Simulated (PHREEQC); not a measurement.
Ca(OH)2 is added in steps, without added water, to 1 kg of water holding 1.9 mmol/kgw CdCl2, 0.4 mmol/kgw NiCl2, 59 mmol/kgw HCl and 170 mmol/kgw NaCl, at 25 °C. Oxygen is held at 0.21 atm. CO2 from the air is kept out. The run lets Portlandite, Cd(OH)2, CdOHCl, Ni(OH)2, Halite precipitate or redissolve, and no other solid.

Base run: PHREEQC, ion-association model, wateq4f.dat. Each further column changes one thing. The table gives pH.

```json
[
 {"Ca(OH)2 added (mol)": "0", "base": "1.33", "0.02 mol/kgw Ca(OH)2 added": "___", "NiCl2 from 0.0004 to 0.002 mol/kgw": "1.33", "NaCl from 0.17 to 0.255 mol/kgw": "1.34", "no solid may form": "1.33"},
 {"Ca(OH)2 added (mol)": "0.003375", "base": "1.38", "0.02 mol/kgw Ca(OH)2 added": "2.02", "NiCl2 from 0.0004 to 0.002 mol/kgw": "1.38", "NaCl from 0.17 to 0.255 mol/kgw": "1.39", "no solid may form": "1.38"},
 {"Ca(OH)2 added (mol)": "0.00675", "base": "1.44", "0.02 mol/kgw Ca(OH)2 added": "2.36", "NiCl2 from 0.0004 to 0.002 mol/kgw": "1.44", "NaCl from 0.17 to 0.255 mol/kgw": "1.45", "no solid may form": "1.44"},
 {"Ca(OH)2 added (mol)": "0.01013", "base": "1.51", "0.02 mol/kgw Ca(OH)2 added": "___", "NiCl2 from 0.0004 to 0.002 mol/kgw": "1.51", "NaCl from 0.17 to 0.255 mol/kgw": "1.52", "no solid may form": "1.51"},
 {"Ca(OH)2 added (mol)": "0.0135", "base": "1.60", "0.02 mol/kgw Ca(OH)2 added": "___", "NiCl2 from 0.0004 to 0.002 mol/kgw": "1.60", "NaCl from 0.17 to 0.255 mol/kgw": "1.60", "no solid may form": "1.60"},
 {"Ca(OH)2 added (mol)": "0.01688", "base": "1.70", "0.02 mol/kgw Ca(OH)2 added": "11.78", "NiCl2 from 0.0004 to 0.002 mol/kgw": "1.70", "NaCl from 0.17 to 0.255 mol/kgw": "1.71", "no solid may form": "1.70"},
 {"Ca(OH)2 added (mol)": "0.01912", "base": "1.79", "0.02 mol/kgw Ca(OH)2 added": "11.93", "NiCl2 from 0.0004 to 0.002 mol/kgw": "1.79", "NaCl from 0.17 to 0.255 mol/kgw": "1.79", "no solid may form": "1.79"},
 {"Ca(OH)2 added (mol)": "0.0225", "base": "1.96", "0.02 mol/kgw Ca(OH)2 added": "___", "NiCl2 from 0.0004 to 0.002 mol/kgw": "1.96", "NaCl from 0.17 to 0.255 mol/kgw": "1.96", "no solid may form": "1.96"},
 {"Ca(OH)2 added (mol)": "0.02587", "base": "2.24", "0.02 mol/kgw Ca(OH)2 added": "___", "NiCl2 from 0.0004 to 0.002 mol/kgw": "2.24", "NaCl from 0.17 to 0.255 mol/kgw": "2.25", "no solid may form": "2.24"},
 {"Ca(OH)2 added (mol)": "0.02925", "base": "3.41", "0.02 mol/kgw Ca(OH)2 added": "___", "NiCl2 from 0.0004 to 0.002 mol/kgw": "3.41", "NaCl from 0.17 to 0.255 mol/kgw": "3.41", "no solid may form": "3.41"},
 {"Ca(OH)2 added (mol)": "0.03263", "base": "11.00", "0.02 mol/kgw Ca(OH)2 added": "12.35", "NiCl2 from 0.0004 to 0.002 mol/kgw": "9.34", "NaCl from 0.17 to 0.255 mol/kgw": "10.99", "no solid may form": "11.27"},
 {"Ca(OH)2 added (mol)": "0.036", "base": "11.70", "0.02 mol/kgw Ca(OH)2 added": "12.35", "NiCl2 from 0.0004 to 0.002 mol/kgw": "11.49", "NaCl from 0.17 to 0.255 mol/kgw": "11.69", "no solid may form": "11.74"}
]
```

What belongs in the gaps?


- 0, 0.02 mol/kgw Ca(OH)2 added: 1.82
- 0.01013, 0.02 mol/kgw Ca(OH)2 added: 8.70
- 0.0135, 0.02 mol/kgw Ca(OH)2 added: 11.31
- 0.0225, 0.02 mol/kgw Ca(OH)2 added: 12.09
- 0.02587, 0.02 mol/kgw Ca(OH)2 added: 12.21
- 0.02925, 0.02 mol/kgw Ca(OH)2 added: 12.30

The database's Ni(OH)2 is the aged solid; a fresh precipitate is more soluble. In at least one series the solution becomes supersaturated in solids that the run did not let form, among them Cd(OH)2, CdOHCl, Ni(OH)2.
